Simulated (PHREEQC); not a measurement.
Part of a PHREEQC output (ion-association model, wateq4f.dat) (species under 1e-09 mol/kgw left out):

```
Initial solution 1.

-----------------------------Solution composition------------------------------

	Elements           Molality       Moles

	F                 2.390e-02   2.390e-02
	N(-3)             4.650e-03   4.650e-03
	Si                1.750e-03   1.750e-03

----------------------------Description of solution----------------------------

                                       pH  =   2.661      Charge balance
                                       pe  =   4.000
                        Activity of water  =   1.000
                 Ionic strength (mol/kgw)  =   8.776e-03
                       Mass of water (kg)  =   1.000e+00
                 Total alkalinity (eq/kg)  =  -1.925e-02
                       Temperature (°C)  =  20.00
                  Electrical balance (eq)  =   1.771e-14
 Percent error, 100*(Cat-|An|)/(Cat+|An|)  =   0.00
                               Iterations  =   8
                                  Total H  = 1.110433e+02
                                  Total O  = 5.550622e+01

----------------------------Distribution of species----------------------------

                                               Log       Log       Log    mole V
   Species          Molality    Activity  Molality  Activity     Gamma  cm³/mol

   H+              2.376e-03   2.181e-03    -2.624    -2.661    -0.037      0.00
   H2O             5.551e+01   9.996e-01     1.744    -0.000     0.000     18.05
F             2.390e-02
   HF              9.227e-03   9.246e-03    -2.035    -2.034     0.001     (0)
   F-              3.410e-03   3.090e-03    -2.467    -2.510    -0.043     (0)
   SiF6-2          1.750e-03   1.199e-03    -2.757    -2.921    -0.164     (0)
   H2F2            2.657e-04   2.662e-04    -3.576    -3.575     0.001     (0)
   HF2-            1.160e-04   1.051e-04    -3.936    -3.978    -0.043     (0)
N(-3)         4.650e-03
   NH4+            4.650e-03   4.221e-03    -2.333    -2.375    -0.042     (0)
Si            1.750e-03
   SiF6-2          1.750e-03   1.199e-03    -2.757    -2.921    -0.164     (0)
   H4SiO4          2.510e-08   2.515e-08    -7.600    -7.600     0.001     (0)

------------------------------Saturation indices-------------------------------

  Phase               SI** log IAP   log K(293 K,   1 atm)

  Chalcedony       -3.99     -7.60   -3.61  SiO2
  Cristobalite     -3.94     -7.60   -3.66  SiO2
  H2(g)           -13.32    -16.45   -3.13  H2
  H2O(g)           -1.64     -0.00    1.64  H2O
  NH3(g)          -10.99     -9.11    1.87  NH3
  O2(g)           -58.27    -61.12   -2.85  O2
  Quartz           -3.54     -7.60   -4.06  SiO2
  Silicagel        -4.53     -7.60   -3.07  SiO2
  SiO2(a)          -4.85     -7.60   -2.75  SiO2

**For a gas, SI = log10(fugacity). Fugacity = pressure * phi / 1 atm.
  For ideal gases, phi = 1.
```

Task: What share of the F does its main species hold, and what mean charge does dissolved F carry?

Result: SiF6-2 holds 44 % of the F; over all its species the charge per F is -0.29.

This is a speciation only: nothing precipitates in the calculation. Complexes and solids missing from the database can't appear. SiF6-2 is the database's only silicon fluoride. Rows of some solids may be left out of the saturation table. The pe isn't typed and stays at its default of 4, so the indices of metals, sulfur and redox gases mean little.
